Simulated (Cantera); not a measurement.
**Stirred combustor or abatement burner**

A perfectly stirred reactor is fed with 5.31 % C₂H₄, 19.9 % O₂, 74.8 % N₂, at 1.00 atm; it is adiabatic with a 775 K inlet, and is followed from long to short residence time, starting on the burning branch (τ in s: 0.041, 0.019, 0.009, 0.0042, 0.002, 0.00094, 0.00044, 0.00021, 9.9e-05, 4.6e-05, 2.2e-05, 1e-05).

Cantera simulation using GRI-Mech 3.0 (53 species, 325 reactions); the numbers are that mechanism's predictions, not measurements. GRI-Mech 3.0 was tuned for natural gas; its chemistry of ethylene as a main component is partial and can be far from experiment.

```csv
τ (s),T (K),x C₂H₄,x O₂,x HO₂,x CH₂,x HCO,x NO₂,x CH₃
0.041,2416,1.17e-6,0.0412,3.37e-6,7.53e-8,3.49e-8,2.17e-6,1.84e-7
0.019,2407,2.35e-6,0.0424,3.38e-6,1.54e-7,7.49e-8,1.52e-6,3.74e-7
0.0090,2385,4.45e-6,0.0438,3.38e-6,2.95e-7,1.60e-7,9.21e-7,7.19e-7
0.0042,2347,8.11e-6,0.0456,3.51e-6,5.39e-7,3.52e-7,4.69e-7,1.34e-6
0.0020,2292,1.41e-5,0.0476,4.00e-6,9.12e-7,7.54e-7,2.11e-7,2.37e-6
0.00094,2223,2.49e-5,0.0498,5.11e-6,1.51e-6,1.62e-6,8.83e-8,4.24e-6
0.00044,2148,4.56e-5,0.0520,7.00e-6,2.53e-6,3.43e-6,3.94e-8,7.76e-6
0.00021,2074,8.71e-5,0.0546,9.77e-6,4.31e-6,7.10e-6,2.03e-8,1.45e-5
9.9e-5,2000,0.000182,0.0581,1.44e-5,7.82e-6,1.50e-5,1.16e-8,2.92e-5
4.6e-5,1922,0.000439,0.0644,2.49e-5,1.57e-5,3.31e-5,6.83e-9,6.63e-5
2.2e-5,1815,0.00142,0.0780,6.49e-5,3.58e-5,7.57e-5,4.07e-9,0.000189
1.0e-5,775,0.0531,0.199,<1e-12,<1e-12,<1e-12,<1e-12,<1e-12
```
x: mole fraction; the columns are a selection and need not sum to one.
